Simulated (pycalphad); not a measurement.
Source of the numbers: pycalphad with the COST 507 light-alloy database (1999); pressure 1 atm. The database dates from 1999; later assessments differ in places, in temperatures and in the compounds included. Kinetics are ignored, which matters at the lower temperatures.

Molar enthalpy of Hf-0.01214B (wt.%) in equilibrium (SER reference):

| T (K) | H (kJ/mol) | phases |
|---|---|---|
| 3400 | 145.10 | LIQUID |
| 3250 | 138.51 | LIQUID |
| 3100 | 131.91 | LIQUID |
| 2950 | 125.31 | LIQUID |
| 2800 | 118.72 | LIQUID |
| 2650 | 112.12 | LIQUID |
| 2600 | 109.92 | LIQUID |
| 2550 | 107.72 | LIQUID |
| 2500 | 94.25 | LIQUID + BCC_A2 |
| 2400 | 74.69 | BCC_A2 |
| 2350 | 72.86 | BCC_A2 |
| 2200 | 67.55 | BCC_A2 |
| 2050 | 62.48 | BCC_A2 |
| 1900 | 50.90 | HCP_A3 |
| 1750 | 45.23 | HCP_A3 |
| 1600 | 39.74 | HCP_A3 |
| 1450 | 34.43 | HCP_A3 |
| 1300 | 29.27 | HCP_A3 + BM |
| 1100 | 22.67 | HCP_A3 + BM |
| 950 | 17.96 | HCP_A3 + BM |
| 800 | 13.45 | HCP_A3 + BM |
| 650 | 9.13 | HCP_A3 + BM |
| 500 | 4.99 | HCP_A3 + BM |

Cooling from 2550 K to 2400 K, across the freezing range, releases 33.0 kJ/mol, or 185 J/g. The slope is 44 J/(mol K) in the liquid and 37 J/(mol K) just below the solidus, where it includes any heat of precipitation. Liquidus 2502 K, solidus 2431 K. Changes were sought between steps of 50 K, so a narrower field can be missed.

Database names, with the compositions (at.%) that they take in these runs: BM: Hf 50 B 50. BCC_A2 is bcc; HCP_A3 is hcp.
